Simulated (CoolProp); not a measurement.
A single-stage vapour-compression cycle with the fluid: evaporating at 277.15 K (dew point), condensing at 310.15 K (bubble point), superheat 5 K, subcooling 2 K, compressor efficiency 0.7, no pressure losses. The same conditions are run with several fluids, on thermodynamics alone (safety and materials aside).

Model: reference Helmholtz-energy equation of state of each fluid (R22: Kamei 1995; ammonia: Gao 2020; sulfur hexafluoride: Guder 2009; R1234ze(E): Thol 2016; hydrogen sulfide: Lemmon 2006; chlorine: Thol 2021), in CoolProp.

Rank R22, ammonia, sulfur hexafluoride, R1234ze(E), hydrogen sulfide, chlorine by cooling COP, highest first.

chlorine (5.14), ammonia (5.11), R1234ze(E) (5.03), R22 (5.00), hydrogen sulfide (4.91), sulfur hexafluoride (3.62)

| fluid | pressure ratio | discharge temperature (K) | refrigerating effect (kJ/kg) | volumetric capacity (kJ/m³) |
|---|---|---|---|---|
| R22 | 2.52 | 341.6 | 167 | 3910 |
| ammonia | 2.87 | 383.9 | 1110 | 4320 |
| sulfur hexafluoride | 2.23 | 320.3 | 48.4 | 5470 |
| R1234ze(E) | 2.82 | 321.7 | 144 | 1890 |
| hydrogen sulfide | 2.31 | 368.5 | 394 | 7500 |
| chlorine | 2.53 | 380.3 | 235 | 3190 |
